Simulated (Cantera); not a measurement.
Cantera run:

```python
import numpy as np
import cantera as ct

gas_names = """
    C CF CF2 CF3 CF4 CH CHF3 CH2 CH2F2 CH3 CH3F CH4 C2 C2F2 C2F4 C2H C2HF C2H2,acetylene C2H2,vinylidene
    C2H3,vinyl C2H4 C2H5 C2H6 C3 C3H3,propargyl C3H4,allene C3H4,propyne C3H4,cyclo- C3H5,allyl
    C3H6,propylene C3H6,cyclo- C3H7,n-propyl C3H7,i-propyl C3H8 C4 C4H2 C4H4,1,3-cyclo- C4H6,butadiene
    C4H6,2-butyne C4H6,cyclo- C4H8,1-butene C4H8,cis2-buten C4H8,tr2-butene C4H8,isobutene C4H8,cyclo-
    C4H9,n-butyl C4H9,i-butyl C4H9,s-butyl C4H9,t-butyl C4H10,isobutane C4H10,n-butane C5 C5H6,1,3cyclo-
    C5H8,cyclo- C5H10,1-pentene C5H10,cyclo- C5H11,pentyl C5H11,t-pentyl C5H12,n-pentane C5H12,i-pentane
    CH3C(CH3)2CH3 C6H2 C6H5,phenyl C6H6 C6H10,cyclo- C6H12,1-hexene C6H12,cyclo- C6H13,n-hexyl
    C7H7,benzyl C7H8 C7H14,1-heptene C7H15,n-heptyl C7H16,n-heptane C8H8,styrene C8H10,ethylbenz
    C8H16,1-octene C8H17,n-octyl C8H18,isooctane C8H18,n-octane C9H19,n-nonyl C10H8,naphthale
    C10H21,n-decyl C12H9,o-bipheny C12H10,bipheny F F2 H HF H2 H2F2 H3F3 H4F4 H5F5 H6F6 H7F7
""".split()
cond_names = """
    C(gr) C6H6(L) C7H8(L) C8H18(L),n-octa
""".split()


def load(file, names, dense=False):
    # The tables refer to 1 bar. Condensed volumes are neglected.
    table = {s.name: s for s in ct.Species.list_from_file(file)}
    out = []
    for n in names:
        d = dict(table[n].input_data)
        d["thermo"] = dict(d["thermo"], **{"reference-pressure": 1e5})
        if dense:
            d["equation-of-state"] = {"model": "constant-volume", "density": "1e6 g/cm^3"}
        out.append(ct.Species.from_dict(d))
    return out


gas = ct.Solution(thermo="ideal-gas", species=load("nasa_gas.yaml", gas_names))
cond = {s.name: ct.Solution(thermo="fixed-stoichiometry", species=[s], name=s.name)
        for s in load("nasa_condensed.yaml", cond_names, dense=True)}
atoms = {
    'C2F6': {'C': 2, 'F': 6},
    'H2': {'H': 2},
}
top_T = {'C(gr)': 4500}  # K; cautious upper limits of use, not melting points


def equilibrate(T, P, feed):
    n = {}
    for name, mol in feed.items():
        for a, k in atoms[name].items():
            n[a] = n.get(a, 0.0) + k * mol
    gas.TPX = T, P, n
    mass = sum(n.values()) * gas.mean_molecular_weight
    gas.equilibrate("TP")
    valid = [c for c in cond.values() if c.min_temp <= T <= top_T.get(c.name, c.max_temp)]
    mix = ct.Mixture([(gas, mass / gas.mean_molecular_weight)] + [(c, 0.0) for c in valid])
    mix.T, mix.P = T, P
    mix.equilibrate("TP", solver="vcs", rtol=1e-11, max_steps=5000)
    return mix


results = []
feed = {'C2F6': 1, 'H2': 2.1}  # mol
T = 2523.15  # K
P = 6.9  # Pa
mix = equilibrate(T, P, feed)
results.append((T, P, feed, dict(zip(mix.species_names, mix.species_moles))))
print(gas.report(threshold=1e-05))
for i in range(1, mix.n_phases):
    print(f"{mix.phase(i).name:16s} {mix.phase_moles(i):12.5e} mol")
```

It prints:

```
       temperature   2523.2 K
          pressure   6.9 Pa
           density   6.27e-06 kg/m^3
  mean mol. weight   19.063 kg/kmol
   phase of matter   gas

                          1 kg             1 kmol
                     ---------------   ---------------
          enthalpy       -2.7733e+06       -5.2868e+07  J
   internal energy       -3.8738e+06       -7.3847e+07  J
           entropy             16458        3.1374e+05  J/K
    Gibbs function       -4.4299e+07       -8.4449e+08  J
 heat capacity c_p            1588.2             30276  J/K
 heat capacity c_v            1152.1             21962  J/K

                      mass frac. Y      mole frac. X     chem. pot. / RT
                     ---------------   ---------------   ---------------
                 C          0.002083          0.003306           -3.2845
                CF          0.018077          0.011113           -32.611
               CF2         0.0017632        0.00067213           -61.937
                C2         0.0012002        0.00095246           -6.5689
               C2H        5.6268e-05        4.2855e-05           -25.733
                C3          0.019454          0.010292           -9.8534
                C5        0.00010663        3.3849e-05           -16.422
                 F           0.31606           0.31714           -29.326
                 H         0.0025226          0.047707           -19.165
                HF           0.63863           0.60852           -48.491
                H2        2.1473e-05        0.00020305           -38.329
     [  +84 minor]        2.4634e-05        1.1281e-05

C(gr)             1.69196e+00 mol
```

Method: chemical equilibrium by Gibbs-energy minimisation in Cantera with the NASA 1993 tables (ideal gas, pure condensed phases). The feed counts by its element totals alone.
